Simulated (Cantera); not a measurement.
**Reactions in the system B-H-O**

Cantera with NASA thermochemical tables; ideal gases at 1 bar, condensed phases pure. Values are per mole of reaction as written; species without (g) are pure solids or liquids, kept so even where they would boil at 1 bar.

4 HBO2(g) = O2(g) + 2 B2O3(g) + 4 H(g)

```tsv
T (K)	ΔH° (kJ)	ΔS° (J/K)	ΔG° (kJ)	log10 K
300	1442.8	273.2	1360.8	-236.93
675	1467.9	328.8	1246.0	-96.42
825	1475.9	339.5	1195.9	-75.71
975	1483.0	347.4	1144.3	-61.30
1125	1489.3	353.4	1091.7	-50.69
1275	1495.0	358.1	1038.4	-42.54
1425	1500.0	361.9	984.3	-36.08
1575	1504.6	364.9	929.8	-30.84
1725	1508.7	367.4	874.9	-26.49
```

2 B + 2 H2O2(g) = B2O2(g) + 2 H2O(g)

```csv
T (K),ΔH° (kJ),ΔS° (J/K),ΔG° (kJ),log10 K
300,-667.0,139.7,-708.9,123.43
675,-666.4,142.5,-762.6,59.01
825,-668.0,140.3,-783.8,49.62
975,-670.0,138.1,-804.7,43.11
1125,-672.2,136.0,-825.2,38.32
1275,-674.5,134.1,-845.5,34.64
1425,-677.0,132.3,-865.5,31.72
1575,-679.5,130.6,-885.2,29.36
1725,-682.2,129.0,-904.6,27.39
```
